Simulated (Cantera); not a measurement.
Charge: 1 mol CCl₄, 0.14 mol CH₄, held at 2800 K and 24000 Pa.

Equilibrium computed with Cantera from the NASA thermochemical tables; the gas is ideal and each condensed phase is pure. Candidate condensed phases: C, C₆H₆, C₇H₈, C₈H₁₈; 91 gas species. The tables' values for CCl are old estimates; treat these amounts as uncertain. The numbers say what is thermodynamically allowed, not how fast it happens.

Base state: Cl 0.856, HCl 0.136, Cl₂ 0.00401, H 0.00306, H₂ 0.000337, C₃ 0.000132, C₂Cl₂ 9.73e-5, C₂HCl 8.03e-5 (mole fractions); condensed: C(graphite).

Task: What changes in the equilibrium state with this change: CH₄ from 0.14 to 0.042 mol?

Result: 
| species | before | after |
|---|---|---|
| Cl | 0.856 | 0.953 |
| HCl | 0.136 | 0.0413 |
| Cl₂ | 0.00401 | 0.00496 |
| H | 0.00306 | 0.000834 |
| H₂ | 0.000337 | 2.49e-5 |
| C₂H₂ (acetylene) | 1.12e-5 | 8.32e-7 |
| C₂H | 1.29e-5 | 3.51e-6 |
| C(graphite), mol | 1.14 | 1.04 |
